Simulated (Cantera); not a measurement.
Source: NASA polynomial tables (part measured, part estimated), evaluated in Cantera. Values are per mole of reaction as written; species without (g) are pure solids or liquids, kept so even where they would boil at 1 bar.

O(g) + MgCl2(g) → MgO + Cl2(g), with ΔH° = -458.0 kJ and ΔS° = -188.1 J/K at 300 K.

Problem. How far is the shortcut ΔG° ≈ ΔH°(300 K) − T·ΔS°(300 K) from the full temperature-dependent value at 475, 525, 575, 625, 675, 725, 775, 825 K?

Solution. 
| T (K) | shortcut (kJ) | full (kJ) | difference (kJ) | difference in log10 K |
|---|---|---|---|---|
| 475 | -368.6 | -368.4 | -0.2 | 0.02 |
| 525 | -359.2 | -358.9 | -0.3 | 0.03 |
| 575 | -349.8 | -349.4 | -0.4 | 0.03 |
| 625 | -340.4 | -339.9 | -0.5 | 0.04 |
| 675 | -331.0 | -330.5 | -0.5 | 0.04 |
| 725 | -321.6 | -321.0 | -0.6 | 0.04 |
| 775 | -312.2 | -311.6 | -0.6 | 0.04 |
| 825 | -302.8 | -302.1 | -0.6 | 0.04 |
The shortcut ignores the heat-capacity change of the reaction.
